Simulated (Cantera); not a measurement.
Standard-state values (1 bar) from the NASA 1993 polynomials, evaluated with Cantera. Values are per mole of reaction as written; species without (g) are pure solids or liquids, kept so even where they would boil at 1 bar. NbO: taken at fixed stoichiometry.

**Question.** Between 1223 and 1673 K, where is each reaction favourable under standard conditions?
- 2 OH(g) + 2 Nb → 2 NbO + H2(g)

**Answer.** 
- 2 OH(g) + 2 Nb → 2 NbO + H2(g): ΔG° is -659 kJ at 1223 K and -570 kJ at 1673 K; it stays negative (K > 1). ΔH° is -898 kJ and ΔS° -196 J/K at 1673 K.
